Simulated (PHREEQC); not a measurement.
Part of a PHREEQC output (ion-association model, phreeqc.dat) (species under 1e-09 mol/kgw left out):

```
Initial solution 1.

-----------------------------Solution composition------------------------------

	Elements           Molality       Moles

	C(4)              1.400e-03   1.400e-03
	K                 1.380e-02   1.380e-02
	P                 1.100e-02   1.100e-02

----------------------------Description of solution----------------------------

                                       pH  =   6.393      Charge balance
                                       pe  =   4.000
    Specific Conductance (µS/cm,  25°C)  = 1396
                        Density (g/cm³)  =   0.99824
                               Volume (L)  =   1.00345
                        Activity of water  =   1.000
                 Ionic strength (mol/kgw)  =   1.576e-02
                       Mass of water (kg)  =   1.000e+00
                 Total alkalinity (eq/kg)  =   2.800e-03
                       Total CO2 (mol/kg)  =   1.400e-03
                       Temperature (°C)  =  25.00
                  Electrical balance (eq)  =   4.908e-17
 Percent error, 100*(Cat-|An|)/(Cat+|An|)  =   0.00
                               Iterations  =   7
                                  Total H  = 1.110332e+02
                                  Total O  = 5.555379e+01

----------------------------Distribution of species----------------------------

                                               Log       Log       Log    mole V
   Species          Molality    Activity  Molality  Activity     Gamma  cm³/mol

   H+              4.503e-07   4.044e-07    -6.347    -6.393    -0.047      0.00
   OH-             2.846e-08   2.502e-08    -7.546    -7.602    -0.056     -4.00
   H2O             5.551e+01   9.996e-01     1.744    -0.000     0.000     18.07
C(4)          1.400e-03
   HCO3-           7.763e-04   6.881e-04    -3.110    -3.162    -0.052     24.81
   CO2             6.236e-04   6.258e-04    -3.205    -3.204     0.002     34.43
   CO3-2           1.293e-07   7.981e-08    -6.888    -7.098    -0.209     -4.91
   (CO2)2          7.163e-09   7.189e-09    -8.145    -8.143     0.002     68.87
K             1.380e-02
   K+              1.377e-02   1.211e-02    -1.861    -1.917    -0.056      9.09
   KHPO4-          3.254e-05   2.884e-05    -4.488    -4.540    -0.052     38.22
P             1.100e-02
   H2PO4-          8.975e-03   7.956e-03    -2.047    -2.099    -0.052     33.31
   HPO4-2          1.992e-03   1.222e-03    -2.701    -2.913    -0.212      7.06
   KHPO4-          3.254e-05   2.884e-05    -4.488    -4.540    -0.052     38.22
   H3PO4           4.719e-07   4.736e-07    -6.326    -6.325     0.002     47.41
   PO4-3           4.254e-09   1.362e-09    -8.371    -8.866    -0.495    -22.46

------------------------------Saturation indices-------------------------------

  Phase               SI** log IAP   log K(298 K,   1 atm)

  CO2(g)           -1.74     -3.20   -1.47  CO2
  H2(g)           -20.84    -23.94   -3.10  H2
  H2O(g)           -1.50     -0.00    1.50  H2O
  O2(g)           -41.62    -44.51   -2.89  O2

**For a gas, SI = log10(fugacity). Fugacity = pressure * phi / 1 atm.
  For ideal gases, phi = 1.
```

Problem. What share of the P does its main species hold, and what mean charge does dissolved P carry?

Solution. H2PO4- holds 82 % of the P; over all its species the charge per P is -1.18.

No solid was allowed to form. Complexes and solids missing from the database can't appear. Rows of some solids may be left out of the saturation table. The pe isn't typed and stays at its default of 4, so the indices of metals, sulfur and redox gases mean little.
